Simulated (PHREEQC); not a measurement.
Model water analysis in mg/L, 5 °C, pH 2.93, pe 11.8:

```tsv
constituent	mg/L
Na	218
K	4.22
Ca	681
Mg	4.05
Cl	598
S(6) as SO4	1430
Cu(2)	21.6
P as PO4	2.38
```

Valence states are taken as typed.

All values are PHREEQC results (ion-association model, wateq4f.dat), not measurements.

### Question
Give the saturation index SI = log(IAP/K) of Epsomite (MgSO4:7H2O), Chalcanthite (CuSO4:5H2O), Gypsum (CaSO4:2H2O), Mirabilite (Na2SO4:10H2O), before anything precipitates. Which could form?

### Answer
Epsomite -4.28; Chalcanthite -3.57; Gypsum +0.02; Mirabilite -4.48. Supersaturated: Gypsum. (pH 2.93.)

H3PO4, which wateq4f.dat lacks, is added to it with the constant of phreeqc.dat. Away from 25 °C the constants follow the database's enthalpies or fits; those with neither stay at their 25 °C values. The database has no phosphate complexes of Cu.

A positive SI says that a solid can form, not how fast.
